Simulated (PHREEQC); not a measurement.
PHREEQC input (ion-association model, phreeqc.dat):

```
SOLUTION 1
  temp 25
  units mmol/kgw
  pH 7 charge
  F 11
  Na 8.5
END
```

Output (species under 1e-08 mol/kgw left out):

```
Initial solution 1.

-----------------------------Solution composition------------------------------

	Elements           Molality       Moles

	F                 1.100e-02   1.100e-02
	Na                8.500e-03   8.500e-03

----------------------------Description of solution----------------------------

                                       pH  =   3.720      Charge balance
                                       pe  =   4.000
    Specific Conductance (µS/cm,  25°C)  = 904
                        Density (g/cm³)  =   0.99744
                               Volume (L)  =   1.00297
                        Activity of water  =   1.000
                 Ionic strength (mol/kgw)  =   8.673e-03
                       Mass of water (kg)  =   1.000e+00
                 Total alkalinity (eq/kg)  =  -2.500e-03
                       Temperature (°C)  =  25.00
                  Electrical balance (eq)  =   4.643e-16
 Percent error, 100*(Cat-|An|)/(Cat+|An|)  =   0.00
                               Iterations  =   8
                                  Total H  = 1.110149e+02
                                  Total O  = 5.550622e+01

----------------------------Distribution of species----------------------------

                                               Log       Log       Log    mole V
   Species          Molality    Activity  Molality  Activity     Gamma  cm³/mol

   H+              2.074e-04   1.903e-04    -3.683    -3.720    -0.037      0.00
   H2O             5.551e+01   9.997e-01     1.744    -0.000     0.000     18.07
F             1.100e-02
   F-              8.600e-03   7.791e-03    -2.066    -2.108    -0.043     -1.26
   HF              2.219e-03   2.224e-03    -2.654    -2.653     0.001     12.50
   HF2-            7.325e-05   6.648e-05    -4.135    -4.177    -0.042     22.12
   NaF             3.442e-05   3.449e-05    -4.463    -4.462     0.001      7.26
Na            8.500e-03
   Na+             8.466e-03   7.694e-03    -2.072    -2.114    -0.042     -1.39
   NaF             3.442e-05   3.449e-05    -4.463    -4.462     0.001      7.26

------------------------------Saturation indices-------------------------------

  Phase               SI** log IAP   log K(298 K,   1 atm)

  H2(g)           -15.49    -18.59   -3.10  H2
  H2O(g)           -1.50     -0.00    1.50  H2O
  O2(g)           -52.31    -55.20   -2.89  O2

**For a gas, SI = log10(fugacity). Fugacity = pressure * phi / 1 atm.
  For ideal gases, phi = 1.
```

This is a speciation only: nothing precipitates in the calculation. Species that the database lacks are ignored. Rows of some solids may be left out of the saturation table. The pe isn't typed and stays at its default of 4, so the indices of metals, sulfur and redox gases mean little.
